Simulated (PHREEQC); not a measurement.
**Metal-bearing waste water (model solution)**

Dissolve 140 mmol/kgw FeSO4 and 0.33 mmol/kgw AlCl3 at 35 °C. Closed to the air; pH follows from the charge balance.

Model: ion-association model, phreeqc.dat, run in PHREEQC.

Task: Give the saturation index SI = log(IAP/K) of Gibbsite (Al(OH)3), Al(OH)3(a) (Al(OH)3), Melanterite (FeSO4:7H2O), before anything precipitates. Which could form?

Result: Gibbsite +1.90; Al(OH)3(a) -0.70; Melanterite -1.37. Supersaturated: Gibbsite. (pH 5.06.)

A positive SI says that a solid can form, not how fast.
